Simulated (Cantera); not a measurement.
Charge: 1 mol CCl₄, 1.4 mol H₂, at 0.133 bar.

These are equilibrium values from Cantera (NASA tables, ideal gas, pure condensed phases), not measurements of a reactor. Candidate condensed phases: C, C₆H₆, C₇H₈, C₈H₁₈; 91 gas species. Equilibrium is a limit: real reactors are often held back by kinetics, nucleation or transport. All values below are at 2075 K.

Base state: HCl 0.707, Cl 0.281, Cl₂ 0.0112, H₂ 0.000183, H 9.87e-5, C₂Cl₂ 1.16e-5 (mole fractions); condensed: C(graphite).

Problem. What changes in the equilibrium state with this change: pressure from 0.133 bar to 0.100 bar?

Solution. 
```tsv
species	before	after
HCl	0.707	0.705
Cl	0.281	0.286
Cl₂	0.0112	0.00863
H	9.87e-5	0.000129
C₂Cl₂	1.16e-5	8.96e-6
H₂	0.000183	0.000235
C(graphite), mol	1.000	1.000
```
